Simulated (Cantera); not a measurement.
A freely propagating, adiabatic, planar premixed flame of 7.35 % CH₄, 19.3 % O₂, 72.7 % N₂, 0.661 % H₂O, unburnt at 650 K and 0.300 bar; mixture-averaged transport, grid criteria slope 0.08 and curve 0.16, no radiation.

Detailed kinetics in Cantera: GRI-Mech 3.0 (53 species, 325 reactions). Burning velocities carry a grid error of a few per cent, more on coarse grids.

Problem. Predict: laminar burning velocity; thermal thickness; peak x(CH₂O); peak x(H₂O₂).

Solution. 
```json
{
 "laminar_burning_velocity": "163 cm/s",
 "thermal_thickness": "1.01 mm",
 "peak x(CH₂O)": "0.000941",
 "peak x(H₂O₂)": "4.66e-6"
}
```
